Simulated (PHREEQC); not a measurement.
Predominance of Fe at 10 °C: total Fe 0.002 mol/kgw, in an inert sodium salt; pH is set by adding NaOH or an inert acid, and the ionic strength runs from 0.0083 to 0.54 mol/kgw over the map. No CO2 enters from the air. The second axis is log10 of total S(6) in mol/kgw; Fe is present as Fe(3), under 0.21 atm of O2. Only these solids could form: Goethite, Jarosite-Na.  Each point names the form that holds most of the Fe.

All values are PHREEQC results (ion-association model, wateq4f.dat), not measurements.

```
log total S(6) | pH from 1 to 13 in steps of 0.75
  -0.9 | CAAAAAAAAAAAAAAAA
  -1.4 | CAAAAAAAAAAAAAAAA
  -1.9 | CAAAAAAAAAAAAAAAA
  -2.4 | BAAAAAAAAAAAAAAAA
  -2.9 | BAAAAAAAAAAAAAAAA
  -3.4 | BAAAAAAAAAAAAAAAA
  -3.9 | BAAAAAAAAAAAAAAAA
  -4.4 | BAAAAAAAAAAAAAAAA
  -4.9 | BAAAAAAAAAAAAAAAA
  -5.4 | BAAAAAAAAAAAAAAAA
  -5.9 | BAAAAAAAAAAAAAAAA
  -6.4 | BAAAAAAAAAAAAAAAA
  -6.9 | BAAAAAAAAAAAAAAAA
```

Key: A = Goethite (solid), B = Fe+3, C = FeSO4+.

Phases and species missing from the database can't appear, and slow reactions may keep a real system off this map. Constants without temperature data keep their 25 °C values here.
